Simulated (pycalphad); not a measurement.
Source of the numbers: pycalphad with the COST 507 light-alloy database (1999); pressure 1 atm. The database dates from 1999; later assessments differ in places, in temperatures and in the compounds included. Diffusion is slow at the low end, where real alloys seldom reach equilibrium.

Molar enthalpy of Hf-0.8734B (wt.%) in equilibrium (SER reference):

```
T (K)  H (kJ/mol)        phases
-----  ----------  ------------
3400       129.44        liquid
3250       123.08        liquid
3100       116.72        liquid
2950       110.36        liquid
2800       104.00        liquid
2650        97.64        liquid
2500        91.28        liquid
2350        84.93        liquid
2300        82.82        liquid
2250        80.72        liquid
2200        76.88  liquid + bcc
2150        43.41      bcc + BM
2100        41.58      bcc + BM
2050        35.73      hcp + BM
1900        29.83      hcp + BM
1750        24.14      hcp + BM
1600        18.66      hcp + BM
1450        13.40      hcp + BM
1300         8.34      hcp + BM
1150         3.49      hcp + BM
1000        -1.17      hcp + BM
850         -5.62      hcp + BM
700         -9.88      hcp + BM
550        -13.95      hcp + BM
```

Cooling from 2250 K to 2150 K, across the freezing range, releases 37.3 kJ/mol, or 237 J/g. The slope is 42 J/(mol K) in the liquid and 37 J/(mol K) just below the solidus, where it includes any heat of precipitation. Liquidus 2229 K, solidus 2154 K. Changes were sought between steps of 50 K, so a narrower field can be missed.

Database names, with the compositions (at.%) that they take in these runs: BM: Hf 50 B 50.
